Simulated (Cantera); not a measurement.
A Cantera script and its output.

```python
import numpy as np
import cantera as ct

gas = ct.Solution("gri30.yaml")
gas.TPX = 350, 1000000, {'C2H4': 1, 'O2': 5.56, 'N2': 20.9}
inlet = ct.Reservoir(gas, clone=True)
gas.equilibrate("HP")  # start burning
reactor = ct.IdealGasConstPressureReactor(gas, energy="on", clone=False)
exhaust = ct.Reservoir(gas, clone=True)
tau = [0.26, 0.11, 0.045, 0.019, 0.0079, 0.0033, 0.0014, 0.00058, 0.00024, 0.0001, 4.3e-05, 1.8e-05][0]
for a, b in ((inlet, reactor), (reactor, exhaust)):
    ct.MassFlowController(a, b, mdot=lambda t: reactor.mass / tau)
net = ct.ReactorNet([reactor])
show = ['C2H4', 'O2', 'OH', 'NO', 'O', 'HCN']

rows = []
print(f"{'tau/s':>10s}{'T/K':>9s}" + "".join(f"{s:>11s}" for s in show))
for tau in [0.26, 0.11, 0.045, 0.019, 0.0079, 0.0033, 0.0014, 0.00058, 0.00024, 0.0001, 4.3e-05, 1.8e-05]:
    net.initial_time = 0.0
    net.advance(30 * tau)
    before = gas.X
    net.advance(40 * tau)
    drift = np.max(np.abs(gas.X - before) / (gas.X + 1e-9))
    rows.append([gas.T, *gas[show].X, drift])
    print(f"{tau:10.3e}{gas.T:9.1f}" + "".join(f"{x:11.3e}" for x in gas[show].X))
```

Output:

```
     tau/s      T/K       C2H4         O2         OH         NO          O        HCN
 2.600e-01   1727.5  1.623e-06  9.320e-02  2.113e-04  1.427e-05  9.004e-06  9.860e-10
 1.100e-01   1726.9  3.233e-06  9.323e-02  2.462e-04  9.855e-06  1.245e-05  1.322e-09
 4.500e-02   1725.7  6.254e-06  9.327e-02  3.017e-04  8.040e-06  1.919e-05  1.995e-09
 1.900e-02   1723.7  1.138e-05  9.335e-02  3.762e-04  7.490e-06  3.085e-05  3.167e-09
 7.900e-03   1720.1  2.044e-05  9.350e-02  4.750e-04  7.356e-06  5.146e-05  5.107e-09
 3.300e-03   1713.9  3.615e-05  9.380e-02  5.961e-04  7.028e-06  8.630e-05  7.744e-09
 1.400e-03   1703.0  6.331e-05  9.438e-02  7.302e-04  6.047e-06  1.418e-04  1.044e-08
 5.800e-04   1681.8  1.160e-04  9.559e-02  8.554e-04  4.338e-06  2.261e-04  1.252e-08
 2.400e-04   1635.2  2.439e-04  9.847e-02  8.619e-04  2.246e-06  3.121e-04  1.365e-08
 1.000e-04    350.0  3.642e-02  2.025e-01 -1.114e-29 -3.404e-23 -1.093e-31 -1.245e-22
 4.300e-05    350.0  3.642e-02  2.025e-01 -6.587e-33 -4.997e-26 -6.110e-35 -1.827e-25
 1.800e-05    350.0  3.642e-02  2.025e-01 -1.875e-34 -3.157e-27 -4.516e-36 -1.154e-26
```

Computed with Cantera and GRI-Mech 3.0 (53 species, 325 reactions). GRI-Mech 3.0 was tuned for natural gas; its chemistry of ethylene as a main component is partial and can be far from experiment.
